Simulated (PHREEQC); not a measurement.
PHREEQC input (ion-association model, wateq4f.dat):

```
SOLUTION 1
  temp 13
  units mmol/kgw
  pH 7 charge
  Cl 2.62
  Cd 1
  Ni 0.31
END
```

Output:

```
Initial solution 1.

-----------------------------Solution composition------------------------------

	Elements           Molality       Moles

	Cd                1.000e-03   1.000e-03
	Cl                2.620e-03   2.620e-03
	Ni                3.100e-04   3.100e-04

----------------------------Description of solution----------------------------

                                       pH  =   6.545      Charge balance
                                       pe  =   4.000
                        Activity of water  =   1.000
                 Ionic strength (mol/kgw)  =   3.626e-03
                       Mass of water (kg)  =   1.000e+00
                 Total alkalinity (eq/kg)  =   1.129e-18
                       Temperature (°C)  =  13.00
                  Electrical balance (eq)  =   4.269e-16
 Percent error, 100*(Cat-|An|)/(Cat+|An|)  =   0.00
                               Iterations  =   4
                                  Total H  = 1.110124e+02
                                  Total O  = 5.550622e+01

----------------------------Distribution of species----------------------------

                                               Log       Log       Log    mole V
   Species          Molality    Activity  Molality  Activity     Gamma  cm³/mol

   H+              3.022e-07   2.849e-07    -6.520    -6.545    -0.026      0.00
   OH-             1.424e-08   1.335e-08    -7.846    -7.875    -0.028     (0)
   H2O             5.551e+01   9.999e-01     1.744    -0.000     0.000     18.03
Cd            1.000e-03
   Cd+2            8.500e-04   6.576e-04    -3.071    -3.182    -0.111     (0)
   CdCl+           1.485e-04   1.393e-04    -3.828    -3.856    -0.028     (0)
   CdCl2           1.281e-06   1.282e-06    -5.892    -5.892     0.000     (0)
   CdOHCl          1.546e-07   1.547e-07    -6.811    -6.811     0.000     (0)
   CdOH+           8.099e-08   7.596e-08    -7.092    -7.119    -0.028     (0)
   CdCl3-          1.653e-09   1.550e-09    -8.782    -8.810    -0.028     (0)
   Cd2OH+3         5.092e-10   2.859e-10    -9.293    -9.544    -0.251     (0)
   Cd(OH)2         3.616e-11   3.619e-11   -10.442   -10.441     0.000     (0)
   Cd(OH)3-        1.520e-17   1.425e-17   -16.818   -16.846    -0.028     (0)
   Cd(OH)4-2       5.763e-25   4.459e-25   -24.239   -24.351    -0.111     (0)
Cl            2.620e-03
   Cl-             2.467e-03   2.313e-03    -2.608    -2.636    -0.028     (0)
   CdCl+           1.485e-04   1.393e-04    -3.828    -3.856    -0.028     (0)
   NiCl+           1.478e-06   1.386e-06    -5.830    -5.858    -0.028     (0)
   CdCl2           1.281e-06   1.282e-06    -5.892    -5.892     0.000     (0)
   CdOHCl          1.546e-07   1.547e-07    -6.811    -6.811     0.000     (0)
   NiCl2           1.163e-08   1.164e-08    -7.934    -7.934     0.000     (0)
   CdCl3-          1.653e-09   1.550e-09    -8.782    -8.810    -0.028     (0)
H(0)          1.300e-24
   H2              6.502e-25   6.507e-25   -24.187   -24.187     0.000     (0)
Ni            3.100e-04
   Ni+2            3.085e-04   2.386e-04    -3.511    -3.622    -0.111     (0)
   NiCl+           1.478e-06   1.386e-06    -5.830    -5.858    -0.028     (0)
   NiOH+           5.119e-08   4.801e-08    -7.291    -7.319    -0.028     (0)
   NiCl2           1.163e-08   1.164e-08    -7.934    -7.934     0.000     (0)
   Ni(OH)2         2.938e-10   2.940e-10    -9.532    -9.532     0.000     (0)
   Ni(OH)3-        1.100e-14   1.032e-14   -13.958   -13.986    -0.028     (0)
O(0)          0.000e+00
   O2              0.000e+00   0.000e+00   -48.042   -48.042     0.000     (0)

------------------------------Saturation indices-------------------------------

  Phase               SI** log IAP   log K(286 K,   1 atm)

  Bunsenite        -3.72      9.47   13.19  NiO
  Cd(gamma)       -25.33    -11.18   14.15  Cd
  Cd(OH)2          -3.74      9.91   13.65  Cd(OH)2
  Cd(OH)2(a)       -4.46      9.91   14.37  Cd(OH)2
  CdCl2            -7.91     -8.45   -0.54  CdCl2
  CdCl2:2.5H2O     -6.46     -8.45   -1.99  CdCl2:2.5H2O
  CdCl2:H2O        -6.80     -8.45   -1.65  CdCl2:H2O
  CdMetal         -25.23    -11.18   14.04  Cd
  CdOHCl           -3.02      0.73    3.75  CdOHCl
  H2(g)           -21.09    -24.19   -3.10  H2
  H2O(g)           -1.83     -0.00    1.83  H2O
  Monteponite      -4.62      9.91   14.53  CdO
  Ni(OH)2          -0.40      9.47    9.86  Ni(OH)2
  O2(g)           -45.25    -48.04   -2.79  O2

**For a gas, SI = log10(fugacity). Fugacity = pressure * phi / 1 atm.
  For ideal gases, phi = 1.
```

No solid was allowed to form. In wateq4f.dat the enthalpy of Ni(OH)2 has the wrong sign, so its saturation index can't be trusted away from 25 °C. Away from 25 °C the constants follow the database's enthalpies or fits; those with neither stay at their 25 °C values. Rows of some solids may be left out of the saturation table. The pe isn't typed and stays at its default of 4, so the indices of metals, sulfur and redox gases mean little. Solids whose constants lack an enthalpy keep their 25 °C log K in the table.
